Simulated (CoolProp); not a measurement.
Acetone at 461.43 K and 0.44 MPa is throttled through a valve to 0.105 MPa with no heat exchange. Each further row changes one setting.

Model: reference Helmholtz-energy equation of state, Lemmon 2006, in CoolProp. It is a short technical equation, of lower accuracy than the large ones.

```json
[
 {"case": "as stated", "temperature change (K)": "…", "final density (kg/m³)": "1.63"},
 {"case": "outlet pressure 0.0315 MPa", "temperature change (K)": "-7.0", "final density (kg/m³)": "…"},
 {"case": "outlet pressure 0.137 MPa", "temperature change (K)": "-5.2", "final density (kg/m³)": "…"}
]
```

Task: Complete the blanks.

Result: 
- as stated, temperature change (K): -5.7
- outlet pressure 0.0315 MPa, final density (kg/m³): 0.486
- outlet pressure 0.137 MPa, final density (kg/m³): 2.13
